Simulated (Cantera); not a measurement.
Cantera run:

```python
import numpy as np
import cantera as ct

gas_names = """
    F FO FO2 F2 F2O FS2F,fluorodisu O O2 O3 S SF SF2 SF3 SF4 SF5 SF6 SO SOF2 SO2 SO2F2 SO3 S2
    S2F2,thiothiony S2O S8
""".split()
cond_names = """
    S(cr1) S(cr2) S(L)
""".split()


# ... load() reads the species with a 1 bar reference pressure and builds the phases ...
atoms = {
    'SF6': {'S': 1, 'F': 6},
    'O2': {'O': 2},
}
top_T = {}  # K; cautious upper limits of use, not melting points


# ... equilibrate(T, P, feed) seeds the gas with the atoms and calls Mixture.equilibrate('TP', solver="vcs", rtol=1e-11, max_steps=5000) ...
results = []
feed = {'SF6': 1, 'O2': 0.053}  # mol
T = 750  # K
P = 4600000  # Pa
mix = equilibrate(T, P, feed)
results.append((T, P, feed, dict(zip(mix.species_names, mix.species_moles))))
x = sorted(zip(gas.X, gas.species_names), reverse=True)
print(f"T = {T:g} K  P = {P:g} Pa  gas = {mix.phase_moles(0):.4g} mol")
print("   x: " + "  ".join(f"{s} {v:.3e}" for v, s in x if v > 0.001))
print("   condensed (mol): " + ("  ".join(f"{mix.phase(i).name} {mix.phase_moles(i):.4g}"
      for i in range(1, mix.n_phases) if mix.phase_moles(i) > 1e-12) or "none"))
```

Output:

```
T = 750 K  P = 4.6e+06 Pa  gas = 1.053 mol
   x: SF6 9.497e-01  O2 5.033e-02
   condensed (mol): none
```

Equilibrium computed with Cantera from the NASA thermochemical tables; the gas is ideal and each condensed phase is pure. The ideal-gas law is rough above about 30 bar.
